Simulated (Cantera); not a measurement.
What does this Cantera script print?

```python
import numpy as np
import cantera as ct

gas = ct.Solution("gri30.yaml")
gas.TPX = 625, 100000, {'C2H6': 0.78, 'O2': 2.92, 'N2': 11}
flame = ct.FreeFlame(gas, width=0.04)
flame.set_refine_criteria(ratio=3, slope=0.08, curve=0.16)
flame.transport_model = "mixture-averaged"
flame.solve(loglevel=0, auto=True)
z, T = flame.grid, flame.T
thick = (T[-1] - T[0]) / np.gradient(T, z).max()
show = ['C2H6', 'O2', 'HCO', 'N2O', 'H2O2', 'CO2']
print(f"laminar burning velocity  {flame.velocity[0] * 100:.3f} cm/s")
print(f"burnt temperature         {T[-1]:.1f} K")
print(f"thermal thickness         {thick * 1e3:.4f} mm")
print(f"grid points               {len(z)}")
z0 = z[flame.heat_release_rate.argmax()]
print(f"{'z/mm':>9s}{'T/K':>9s}{'u/(m/s)':>9s}" + "".join(f"{s:>11s}" for s in show))
rows = []
for k in (-3, -2, -1.5, -1, -0.5, -0.25, 0, 0.25, 0.5, 1, 2, 4, 8):
    zz = z0 + k * thick
    rows.append([k * thick, np.interp(zz, z, T), np.interp(zz, z, flame.velocity),
                 *(np.interp(zz, z, flame.X[gas.species_index(s)]) for s in show)])
    print(f"{rows[-1][0] * 1e3:9.3f}{rows[-1][1]:9.1f}{rows[-1][2]:9.3f}" + "".join(f"{x:11.3e}" for x in rows[-1][3:]))
```

Result:

```
laminar burning velocity  146.361 cm/s
burnt temperature         2383.8 K
thermal thickness         0.2920 mm
grid points               148
     z/mm      T/K  u/(m/s)       C2H6         O2        HCO        N2O       H2O2        CO2
   -0.876    625.1    1.465  5.302e-02  1.985e-01  2.914e-18  3.436e-13  4.195e-08  1.696e-07
   -0.584    627.0    1.472  5.290e-02  1.979e-01  4.855e-15  9.652e-12  7.473e-07  4.655e-06
   -0.438    632.6    1.489  5.272e-02  1.970e-01  2.444e-13  4.619e-11  2.890e-06  2.206e-05
   -0.292    672.6    1.593  5.165e-02  1.927e-01  2.150e-10  4.522e-10  1.704e-05  2.116e-04
   -0.146    982.4    2.377  3.918e-02  1.635e-01  7.219e-07  6.903e-09  6.770e-05  3.126e-03
   -0.073   1374.1    3.397  1.805e-02  1.243e-01  2.194e-05  2.157e-08  4.140e-05  9.466e-03
    0.000   1761.4    4.434  1.414e-03  7.792e-02  9.616e-05  5.273e-08  2.243e-06  2.136e-02
    0.073   1920.4    4.847  6.666e-06  5.021e-02  2.747e-05  9.613e-08  4.000e-07  3.558e-02
    0.146   1964.9    4.943  7.477e-09  3.949e-02  1.810e-06  1.267e-07  2.956e-07  4.735e-02
    0.292   2015.4    5.038  4.156e-14  3.293e-02  7.416e-08  1.410e-07  2.576e-07  6.067e-02
    0.584   2081.3    5.172  2.840e-19  2.938e-02  4.532e-08  1.444e-07  2.063e-07  6.888e-02
    1.168   2162.0    5.344  2.375e-26  2.657e-02  2.608e-08  1.575e-07  1.578e-07  7.346e-02
    2.336   2246.6    5.522  2.917e-29  2.357e-02  1.254e-08  1.810e-07  1.227e-07  7.830e-02
```

Model: GRI-Mech 3.0 (53 species, 325 reactions), integrated in Cantera. Burning velocities carry a grid error of a few per cent, more on coarse grids.
